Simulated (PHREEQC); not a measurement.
Part of a PHREEQC output (ion-association model, wateq4f.dat) (species under 1e-09 mol/kgw left out):

```
Initial solution 1.

-----------------------------Solution composition------------------------------

	Elements           Molality       Moles

	Br                2.000e-01   2.000e-01
	Cl                2.100e-03   2.100e-03
	K                 2.000e-01   2.000e-01
	Li                2.100e-03   2.100e-03
	N(5)              3.800e-01   3.800e-01
	Pb                1.900e-01   1.900e-01

----------------------------Description of solution----------------------------

                                       pH  =   4.521      Charge balance
                                       pe  =   4.000
                        Activity of water  =   0.986
                 Ionic strength (mol/kgw)  =   4.701e-01
                       Mass of water (kg)  =   1.000e+00
                 Total alkalinity (eq/kg)  =   9.770e-13
                       Temperature (°C)  =  76.00
                  Electrical balance (eq)  =   9.204e-10
 Percent error, 100*(Cat-|An|)/(Cat+|An|)  =   0.00
                               Iterations  =   9
                                  Total H  = 1.110125e+02
                                  Total O  = 5.664626e+01

----------------------------Distribution of species----------------------------

                                               Log       Log       Log    mole V
   Species          Molality    Activity  Molality  Activity     Gamma  cm³/mol

   H+              4.027e-05   3.014e-05    -4.395    -4.521    -0.126      0.00
   OH-             1.095e-08   6.684e-09    -7.961    -8.175    -0.214     (0)
   H2O             5.551e+01   9.860e-01     1.744    -0.006     0.000     18.49
Br            2.000e-01
   PbBr+           1.072e-01   7.585e-02    -0.970    -1.120    -0.150     (0)
   Br-             9.076e-02   6.420e-02    -1.042    -1.192    -0.150     (0)
   PbBr2           1.005e-03   1.120e-03    -2.998    -2.951     0.047     (0)
Cl            2.100e-03
   PbCl+           1.057e-03   7.477e-04    -2.976    -3.126    -0.150     (0)
   Cl-             1.042e-03   6.467e-04    -2.982    -3.189    -0.207     (0)
   PbCl2           3.049e-07   3.397e-07    -6.516    -6.469     0.047     (0)
K             2.000e-01
   K+              2.000e-01   1.241e-01    -0.699    -0.906    -0.207     (0)
Li            2.100e-03
   Li+             2.100e-03   1.445e-03    -2.678    -2.840    -0.162     (0)
N(5)          3.800e-01
   NO3-            3.388e-01   1.999e-01    -0.470    -0.699    -0.229     (0)
   PbNO3+          4.124e-02   2.917e-02    -1.385    -1.535    -0.150     (0)
Pb            1.900e-01
   PbBr+           1.072e-01   7.585e-02    -0.970    -1.120    -0.150     (0)
   PbNO3+          4.124e-02   2.917e-02    -1.385    -1.535    -0.150     (0)
   Pb+2            3.940e-02   9.864e-03    -1.405    -2.006    -0.601     (0)
   PbCl+           1.057e-03   7.477e-04    -2.976    -3.126    -0.150     (0)
   PbBr2           1.005e-03   1.120e-03    -2.998    -2.951     0.047     (0)
   Pb2OH+3         3.134e-05   1.390e-06    -4.504    -5.857    -1.353     (0)
   PbOH+           8.897e-06   6.293e-06    -5.051    -5.201    -0.150     (0)
   PbCl2           3.049e-07   3.397e-07    -6.516    -6.469     0.047     (0)
   Pb3(OH)4+2      3.982e-09   9.970e-10    -8.400    -9.001    -0.601     (0)

------------------------------Saturation indices-------------------------------

  Phase               SI** log IAP   log K(349 K,   1 atm)

  Cotunnite        -4.21     -8.38   -4.17  PbCl2
  H2(g)           -17.04    -20.38   -3.34  H2
  H2O(g)           -0.39     -0.01    0.38  H2O
  Litharge         -3.94      7.03   10.97  PbO
  Massicot         -4.08      7.03   11.11  PbO
  Minium          -24.56     38.13   62.69  Pb3O4
  O2(g)           -34.48    -37.58   -3.10  O2
  Pb(OH)2           0.37      7.02    6.65  Pb(OH)2
  Pb2O(OH)2       -12.15     14.05   26.20  PbO:Pb(OH)2
  Pb2O3           -29.94     31.10   61.04  Pb2O3
  PbMetal         -14.32    -10.01    4.31  Pb
  PbO:0.3H2O       -5.95      7.03   12.98  PbO:0.33H2O
  Plattnerite     -17.66     24.07   41.73  PbO2

**For a gas, SI = log10(fugacity). Fugacity = pressure * phi / 1 atm.
  For ideal gases, phi = 1.
```

**Question.** What share of the Br does its main species hold, and what mean charge does dissolved Br carry?

**Answer.** PbBr+ holds 54 % of the Br; over all its species the charge per Br is 0.08.

This is a speciation only: nothing precipitates in the calculation. Examples of supersaturated solids here: Pb(OH)2. Others may be too. Constants without temperature data keep their 25 °C values here. Rows of some solids may be left out of the saturation table. The pe isn't typed and stays at its default of 4, so the indices of metals, sulfur and redox gases mean little. Solids whose constants lack an enthalpy keep their 25 °C log K in the table.
